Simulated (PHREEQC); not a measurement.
1.3 g of hydrous ferric oxide (600 m²/g; 0.2 weak and 0.005 strong sites per Fe, Dzombak-Morel constants, diffuse double layer) in 1 kg of water with 0.1 mol/kgw of an inert sodium salt and 0.011 mmol/kgw CuSO4 and 0.48 mmol/kgw BaCl2, at 25 °C; the pH is set by adding NaOH or the inert anion's acid. Oxygen alone is held at its pressure in air (log pO2 = -0.68). CO2 from the air is kept out. Nothing may precipitate in this run.

Computed with PHREEQC (ion-association model, wateq4f.dat).

| pH | S sorbed (%) | Cu sorbed (%) | Ba sorbed (%) |
|---|---|---|---|
| 3 | 99.7 | 0.1 | 0.0 |
| 3.5 | 99.7 | 1.3 | 0.0 |
| 4 | 99.6 | 10.7 | 0.0 |
| 4.5 | 99.3 | 49.5 | 0.0 |
| 5 | 98.5 | … | 0.0 |
| 5.5 | 95.8 | 98.2 | 0.1 |
| 6 | 86.1 | 99.8 | 0.3 |
| 6.5 | … | 100.0 | 1.4 |
| 7 | 23.1 | 100.0 | 4.9 |
| 7.5 | … | 100.0 | 10.4 |
| 8 | 1.0 | 100.0 | 14.2 |
| 8.5 | 0.2 | 100.0 | 17.3 |
| 9 | 0.0 | 99.9 | 29.0 |

Problem. What belongs in the gaps?

Solution. 
- 5, Cu sorbed (%): 88.2
- 6.5, S sorbed (%): 59.0
- 7.5, S sorbed (%): 5.4

Along this series the solution becomes supersaturated in solids that the run did not let form, among them Barite. Species that the database lacks are ignored. The database's constant for dissolved Cu(OH)2 is higher than later reviews accept. The oxide is taken as insoluble; below pH 4 it would dissolve.
